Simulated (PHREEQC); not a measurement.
Make-up at 20 °C: 0.0022 mol Na2S, 0.0069 mol NaCl and 1.5e-05 mol NaAsO2 per kg of water. Closed to the air; pH follows from the charge balance.

Equilibrium calculation in PHREEQC: ion-association model, wateq4f.dat.

* **pH**: 11.45
* **ionic strength**: 0.0114 mol/kgw
* **total alkalinity**: 4.42 meq/kg

| species | molality | activity | log γ |
|---|---|---|---|
| Na+ | 0.0113 | 0.0102 | -0.046 |
| Cl- | 0.00690 | 0.00618 | -0.048 |
| OH- | 0.00213 | 0.00191 | -0.048 |
| HS- | 0.00213 | 0.00191 | -0.048 |
| S-2 | 6.98e-5 | 4.57e-5 | -0.184 |
| H2AsO3- | 1.37e-5 | 1.23e-5 | -0.047 |
| AsS(OH)(HS)- | 1.17e-6 | 1.05e-6 | -0.046 |
| H3AsO3 | 7.46e-8 | 7.48e-8 | 0.001 |

Precipitation was switched off in this run. The polysulfide entries of wateq4f.dat were taken out for this run.
